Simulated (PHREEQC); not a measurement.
Part of a PHREEQC output (ion-association model, phreeqc.dat) (species under 1e-09 mol/kgw left out):

```
Initial solution 1.

-----------------------------Solution composition------------------------------

	Elements           Molality       Moles

	B                 3.700e-02   3.700e-02
	S(6)              3.500e-04   3.500e-04

----------------------------Description of solution----------------------------

                                       pH  =   3.181      Charge balance
                                       pe  =   4.000
    Specific Conductance (µS/cm,  25°C)  = 285
                        Density (g/cm³)  =   1.00235
                               Volume (L)  =   0.99997
                        Activity of water  =   0.999
                 Ionic strength (mol/kgw)  =   1.015e-03
                       Mass of water (kg)  =   1.000e+00
                 Total alkalinity (eq/kg)  =  -7.000e-04
                       Temperature (°C)  =  25.00
                           Pressure (atm)  = 100.00
                  Electrical balance (eq)  =   7.016e-13
 Percent error, 100*(Cat-|An|)/(Cat+|An|)  =   0.00
                               Iterations  =   6
                                  Total H  = 1.111241e+02
                                  Total O  = 5.561862e+01

----------------------------Distribution of species----------------------------

                                               Log       Log       Log    mole V
   Species          Molality    Activity  Molality  Activity     Gamma  cm³/mol

   H+              6.828e-04   6.599e-04    -3.166    -3.181    -0.015      0.00
   H2O             5.551e+01   9.994e-01     1.744    -0.000     0.000     17.99
B             3.700e-02
   H3BO3           3.700e-02   3.701e-02    -1.432    -1.432     0.000     38.96
   H2BO3-          3.916e-08   3.778e-08    -7.407    -7.423    -0.016     (0)
S(6)          3.500e-04
   SO4-2           3.327e-04   2.888e-04    -3.478    -3.539    -0.062     14.07
   HSO4-           1.728e-05   1.668e-05    -4.762    -4.778    -0.016     40.06

------------------------------Saturation indices-------------------------------

  Phase               SI** log IAP   log K(298 K, 100 atm)

  H2(g)           -14.41    -17.56   -3.15  H2
  H2O(g)           -1.47     -0.00    1.47  H2O
  O2(g)           -54.40    -57.35   -2.95  O2

**For a gas, SI = log10(fugacity). Fugacity = pressure * phi / 1 atm.
  For ideal gases, phi = 1.
```

**Question.** What share of the S does its main species hold, and what mean charge does dissolved S carry?

**Answer.** SO4-2 holds 95 % of the S; over all its species the charge per S is -1.95.

This is a speciation only: nothing precipitates in the calculation. Under pressure, the constants of complexes without a molar volume in the database are unreliable. Rows of some solids may be left out of the saturation table. The pe isn't typed and stays at its default of 4, so the indices of metals, sulfur and redox gases mean little. Solids without a molar volume get a wrong pressure term in the table.
